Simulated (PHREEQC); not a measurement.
PHREEQC input (ion-association model, wateq4f.dat):

```
SOLUTION_MASTER_SPECIES
  An  An-  0  An  62.0  # stands for a non-complexing anion
SOLUTION_SPECIES
  An- = An-
    -log_k 0
    -gamma 3.0 0
PHASES
  Fix_H+
    H+ = H+
    -log_k 0
SOLUTION 1
  temp 25
  units mmol/kgw
  pH 7 charge
  S(6) 0.02
  Cu(2) 0.02
  Na 100
  An 100
END
SELECTED_OUTPUT 1
  -reset false
  -pH true
  -pe true
  -ionic_strength true
  -water true
  -totals Cu Na S Cu(1) Cu(2) S(-2) S(6)
  -molalities Hfo_wOH Hfo_wOH2+ Hfo_wO- Hfo_sOH Hfo_sOH2+ Hfo_sO- Hfo_sOCu+ Hfo_wOCu+ Hfo_wSO4- Hfo_wOHSO4-2
  -saturation_indices Tenorite Brochantite Antlerite Mirabilite Chalcanthite
USER_PUNCH 1
  -headings sigma psi
  10 PUNCH EDL("sigma", "Hfo"), EDL("psi", "Hfo")
PRINT
  -reset false
USE solution 1
SURFACE 1
  Hfo_wOH 0.00247191 600 1.1
  Hfo_sOH 6.17978e-05
EQUILIBRIUM_PHASES 1
  Fix_H+ -3 HAn 10
    -force_equality true
  O2(g) -0.68 10
END
# ... the last block is repeated for the other 12 points of pH, with NaOH or the acid as the point needs
```

Selected output (columns that matter, 13 of 13 rows; pH added in front):

```
pH	mu	Cu	Na	S	m_Hfo_wOH	m_Hfo_wOH2+	m_Hfo_wO-	si_Tenorite	si_Brochantite	si_Antlerite	si_Mirabilite	si_Chalcanthite	sigma	psi
3	0.1025	1.9977e-05	0.1	6.4403e-08	4.504e-05	0.0024069	1.9308e-08	-6.7214	-25.462	-19.309	-8.8292	-10.181	0.35774	0.15157
3.5	0.10162	1.9779e-05	0.1	6.8838e-08	0.00012894	0.0023228	1.6396e-07	-5.7247	-22.434	-17.278	-8.7872	-10.143	0.34494	0.14992
4	0.10126	1.8169e-05	0.1	8.9168e-08	0.00031636	0.0021343	1.0743e-06	-4.7611	-19.463	-15.271	-8.6704	-10.063	0.31624	0.14558
4.5	0.10099	1.1145e-05	0.1	1.5107e-07	0.00062195	0.0018236	4.8595e-06	-3.9731	-17.081	-13.676	-8.4397	-10.044	0.26905	0.13741
5	0.10075	2.9693e-06	0.1	3.4171e-07	0.00098164	0.0014519	1.5204e-05	-3.5474	-16.023	-13.044	-8.0842	-10.263	0.21216	0.12541
5.5	0.10054	4.6329e-07	0.1	9.81e-07	0.0013105	0.0011026	3.5683e-05	-3.3548	-15.794	-13.007	-7.6257	-10.612	0.15706	0.11033
6	0.10038	6.4659e-08	0.1	3.1755e-06	0.0015634	0.00081909	6.8359e-05	-3.2145	-15.722	-13.076	-7.1152	-10.962	0.11033	0.092918
6.5	0.10026	9.4886e-09	0.1	8.9827e-06	0.0017355	0.00060757	0.00011356	-3.0825	-15.742	-13.229	-6.6633	-11.378	0.073523	0.073698
7	0.10017	2.1364e-09	0.1	1.6084e-05	0.0018363	0.00045924	0.0001682	-2.9599	-15.999	-13.607	-6.4102	-12.002	0.045189	0.052761
7.5	0.10009	1.3559e-09	0.1	1.9206e-05	0.0018813	0.00036067	0.00022481	-2.8545	-16.5	-14.214	-6.333	-12.82	0.022935	0.030013
8	0.10004	1.4937e-09	0.10001	1.9874e-05	0.001894	0.00029174	0.0002817	-2.7623	-17.116	-14.923	-6.3179	-13.713	0.0043844	0.0060571
8.5	0.1001	1.8192e-09	0.10014	1.9981e-05	0.0018862	0.00023591	0.00034548	-2.6701	-17.745	-15.644	-6.3147	-14.618	-0.013401	-0.01817
9	0.10018	2.3301e-09	0.10028	1.9997e-05	0.0018549	0.00018372	0.00042901	-2.5615	-18.311	-16.318	-6.3133	-15.509	-0.033609	-0.041755
```

Complexes and solids missing from the database can't appear. The database's constant for dissolved Cu(OH)2 is higher than later reviews accept. The oxide is taken as insoluble; below pH 4 it would dissolve.
